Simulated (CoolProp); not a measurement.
CHF3 (R23) at 298.15 K and 3.73 MPa flows at 2 m/s in a round tube of 25 mm bore and 15 µm roughness, fully developed (64/Re and Nu = 3.66 if laminar; Colebrook and Gnielinski if turbulent). Each further row changes one setting.

Values from CoolProp's reference Helmholtz-energy equation of state, Penoncello 2003.

```csv
case,Reynolds number,Darcy friction factor,pressure drop (Pa/m),heat-transfer coefficient (W/(m² K)),mass flow (kg/h)
as stated,[?],[?],247,1160,597
velocity 4 m/s,981000,[?],966,[?],[?]
diameter 50 mm,981000,0.0157,106,1010,2390
```

**Question.** Complete the blanks.

**Answer.** 
- as stated, Reynolds number: 491000
- as stated, Darcy friction factor: 0.0183
- velocity 4 m/s, Darcy friction factor: 0.0179
- velocity 4 m/s, heat-transfer coefficient (W/(m² K)): 2270
- velocity 4 m/s, mass flow (kg/h): 1190

Viscosity comes from a separate model (Shan 2000). Thermal conductivity comes from a separate model (Shan 2000).
